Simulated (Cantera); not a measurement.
# Dilute partial oxidation

A perfectly stirred reactor is fed with C₂H₆ : O₂ : N₂ = 0.011 : 0.018 : 1 (molar parts), at 760 Torr; it is held at 1575 K, and followed from long to short residence time.

Cantera simulation using GRI-Mech 3.0 (53 species, 325 reactions); the numbers are that mechanism's predictions, not measurements. The temperature is held fixed by assumption; the heat of reaction is taken as removed at once.

```csv
τ (s),x C₂H₆,x O₂,x NO₂,x H₂O,x N₂O,x H,x CH₂
8.9,1.21e-6,3.54e-5,2.00e-12,0.0137,9.44e-11,8.00e-6,9.69e-9
3.5,2.56e-6,6.98e-5,3.59e-12,0.0143,1.72e-10,1.01e-5,2.02e-8
1.4,4.96e-6,0.000124,6.12e-12,0.0147,3.15e-10,1.39e-5,4.22e-8
0.54,9.16e-6,0.000208,1.04e-11,0.0149,5.82e-10,2.07e-5,9.11e-8
0.21,1.59e-5,0.000332,1.77e-11,0.0151,1.05e-9,3.20e-5,1.96e-7
0.083,2.65e-5,0.000514,2.93e-11,0.0151,1.84e-9,4.98e-5,4.15e-7
0.032,4.46e-5,0.000806,4.80e-11,0.0149,3.05e-9,7.71e-5,8.64e-7
0.013,7.50e-5,0.00126,7.44e-11,0.0145,4.39e-9,0.000112,1.62e-6
0.0050,0.000137,0.00208,1.17e-10,0.0138,5.55e-9,0.000154,2.84e-6
```
x: mole fraction; the columns are a selection and need not sum to one.
